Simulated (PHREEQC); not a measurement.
PHREEQC input (ion-association model, wateq4f.dat):

```
SOLUTION 1
  temp 60
  units mol/kgw
  pH 7 charge
  Br 0.98
  Li 0.98
  S(6) 0.15
  Na 0.3
  Si 0.00014
END
```

Output (species under 1e-08 mol/kgw left out):

```
Initial solution 1.

-----------------------------Solution composition------------------------------

	Elements           Molality       Moles

	Br                9.800e-01   9.800e-01
	Li                9.800e-01   9.800e-01
	Na                3.000e-01   3.000e-01
	S(6)              1.500e-01   1.500e-01
	Si                1.400e-04   1.400e-04

----------------------------Description of solution----------------------------

                                       pH  =   6.632      Charge balance
                                       pe  =   4.000
                        Activity of water  =   0.960
                 Ionic strength (mol/kgw)  =   1.299e+00
                       Mass of water (kg)  =   1.000e+00
                 Total alkalinity (eq/kg)  =   1.556e-17
                       Temperature (°C)  =  60.00
                  Electrical balance (eq)  =   3.991e-14
 Percent error, 100*(Cat-|An|)/(Cat+|An|)  =   0.00
                               Iterations  =   5
                                  Total H  = 1.110130e+02
                                  Total O  = 5.610678e+01

----------------------------Distribution of species----------------------------

                                               Log       Log       Log    mole V
   Species          Molality    Activity  Molality  Activity     Gamma  cm³/mol

   OH-             7.064e-07   3.824e-07    -6.151    -6.418    -0.267     (0)
   H+              3.221e-07   2.331e-07    -6.492    -6.632    -0.140      0.00
   H2O             5.551e+01   9.601e-01     1.744    -0.018     0.000     18.32
Br            9.800e-01
   Br-             9.800e-01   8.189e-01    -0.009    -0.087    -0.078     (0)
Li            9.800e-01
   Li+             9.349e-01   6.046e-01    -0.029    -0.219    -0.189     (0)
   LiSO4-          4.514e-02   2.757e-02    -1.345    -1.560    -0.214     (0)
Na            3.000e-01
   Na+             2.797e-01   1.985e-01    -0.553    -0.702    -0.149     (0)
   NaSO4-          2.025e-02   1.268e-02    -1.694    -1.897    -0.203     (0)
S(6)          1.500e-01
   SO4-2           8.461e-02   1.045e-02    -1.073    -1.981    -0.908     (0)
   LiSO4-          4.514e-02   2.757e-02    -1.345    -1.560    -0.214     (0)
   NaSO4-          2.025e-02   1.268e-02    -1.694    -1.897    -0.203     (0)
   HSO4-           9.448e-07   5.575e-07    -6.025    -6.254    -0.229     (0)
Si            1.400e-04
   H4SiO4          1.394e-04   1.881e-04    -3.856    -3.726     0.130     (0)
   H3SiO4-         5.605e-07   3.178e-07    -6.251    -6.498    -0.246     (0)

------------------------------Saturation indices-------------------------------

  Phase               SI** log IAP   log K(333 K,   1 atm)

  Chalcedony       -0.50     -3.69   -3.19  SiO2
  Cristobalite     -0.53     -3.69   -3.16  SiO2
  H2(g)           -21.26    -24.55   -3.29  H2
  H2O(g)           -0.72     -0.02    0.70  H2O
  Mirabilite       -3.91     -3.56    0.35  Na2SO4:10H2O
  O2(g)           -30.14    -33.21   -3.06  O2
  Quartz           -0.17     -3.69   -3.52  SiO2
  Silicagel        -1.01     -3.69   -2.68  SiO2
  SiO2(a)          -1.24     -3.69   -2.45  SiO2
  Thenardite       -3.16     -3.39   -0.22  Na2SO4

**For a gas, SI = log10(fugacity). Fugacity = pressure * phi / 1 atm.
  For ideal gases, phi = 1.
```

This is a speciation only: nothing precipitates in the calculation. Ionic strength above about 0.7 mol/kgw puts this run outside the model's range. Complexes and solids missing from the database can't appear. Constants without temperature data keep their 25 °C values here. Rows of some solids may be left out of the saturation table. The pe isn't typed and stays at its default of 4, so the indices of metals, sulfur and redox gases mean little. Solids whose constants lack an enthalpy keep their 25 °C log K in the table.
